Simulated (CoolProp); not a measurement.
The fluid at 339.4 K and 12.3 MPa (supercritical) is heated at constant pressure to 474.8 K. The same conditions are run with several fluids, on thermodynamics alone (safety and materials aside).

Values from CoolProp's reference Helmholtz-energy equation of state of each fluid (CHF3 (R23): Penoncello 2003; ethane: Bücker 2006; methane: Setzmann 1991; R125: Lemmon 2005).

### Question
Rank CHF3 (R23), ethane, methane, R125 by heat (kJ/kg), highest first.

### Answer
ethane (478), methane (395), CHF3 (R23) (200), R125 (194)

```tsv
fluid	final density (kg/m³)
CHF3 (R23)	248
ethane	110
methane	49.8
R125	475
```
